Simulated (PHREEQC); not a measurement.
Part of a PHREEQC output (ion-association model, phreeqc.dat) (species under 1e-09 mol/kgw left out):

```
Initial solution 1.

-----------------------------Solution composition------------------------------

	Elements           Molality       Moles

	Mn(2)             1.100e-02   1.100e-02
	S(6)              3.800e-02   3.800e-02

----------------------------Description of solution----------------------------

                                       pH  =   1.549      Charge balance
                                       pe  =   4.000
    Specific Conductance (µS/cm,  25°C)  = 13139
                        Density (g/cm³)  =   1.00036
                               Volume (L)  =   1.00395
                        Activity of water  =   0.999
                 Ionic strength (mol/kgw)  =   7.053e-02
                       Mass of water (kg)  =   1.000e+00
                 Total alkalinity (eq/kg)  =  -5.400e-02
                       Temperature (°C)  =  25.00
                  Electrical balance (eq)  =  -1.550e-10
 Percent error, 100*(Cat-|An|)/(Cat+|An|)  =  -0.00
                               Iterations  =   8
                                  Total H  = 1.110664e+02
                                  Total O  = 5.565822e+01

----------------------------Distribution of species----------------------------

                                               Log       Log       Log    mole V
   Species          Molality    Activity  Molality  Activity     Gamma  cm³/mol

   H+              3.367e-02   2.827e-02    -1.473    -1.549    -0.076      0.00
   H2O             5.551e+01   9.987e-01     1.744    -0.001     0.000     18.07
Mn(2)         1.100e-02
   Mn+2            7.549e-03   3.328e-03    -2.122    -2.478    -0.356    -18.45
   MnSO4           3.451e-03   3.508e-03    -2.462    -2.455     0.007     22.54
S(6)          3.800e-02
   HSO4-           2.033e-02   1.629e-02    -1.692    -1.788    -0.096     40.49
   SO4-2           1.422e-02   5.926e-03    -1.847    -2.227    -0.380     15.40
   MnSO4           3.451e-03   3.508e-03    -2.462    -2.455     0.007     22.54

------------------------------Saturation indices-------------------------------

  Phase               SI** log IAP   log K(298 K,   1 atm)

  H2(g)           -11.15    -14.25   -3.10  H2
  H2O(g)           -1.50     -0.00    1.50  H2O
  Hausmannite     -48.08     12.95   61.03  Mn3O4
  Manganite       -19.17      6.17   25.34  MnOOH
  O2(g)           -60.99    -63.89   -2.89  O2
  Pyrochroite     -14.58      0.62   15.20  Mn(OH)2
  Pyrolusite      -29.66     11.72   41.38  MnO2:H2O

**For a gas, SI = log10(fugacity). Fugacity = pressure * phi / 1 atm.
  For ideal gases, phi = 1.
```

**Question.** What share of the S does its main species hold, and what mean charge does dissolved S carry?

**Answer.** HSO4- holds 53 % of the S; over all its species the charge per S is -1.28.

No solid was allowed to form. Rows of some solids may be left out of the saturation table. The pe isn't typed and stays at its default of 4, so the indices of metals, sulfur and redox gases mean little.
